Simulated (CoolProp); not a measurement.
A simple Rankine cycle with acetone: condensing at 302.15 K, boiler at 2.61 MPa, turbine inlet 471.6 K, turbine efficiency 0.9, pump efficiency 0.6, no recuperator. Each further row changes one setting.

Values from CoolProp's reference Helmholtz-energy equation of state, Lemmon 2006. It is a short technical equation, of lower accuracy than the large ones.

```
case                             thermal efficiency (%)  net work (kJ/kg)  heat in (kJ/kg)  turbine exit temperature (K)  volume ratio over the turbine
-------------------------------  ----------------------  ----------------  ---------------  ----------------------------  -----------------------------
as stated                                          24.2               166              689                         302.1                           71.9
turbine inlet 491.6 K                              24.9               186              748                         324.6                           66.3
condensing temperature 294.15 K                    25.3               179              706                         294.1                           98.8
boiler pressure 1.83 MPa                           23.5               172              733                         324.1                           44.4
turbine efficiency 0.8                             21.4               147              689                         310.2                           75.2
```

The expansion ends wet for: as stated; condensing temperature 294.15 K.
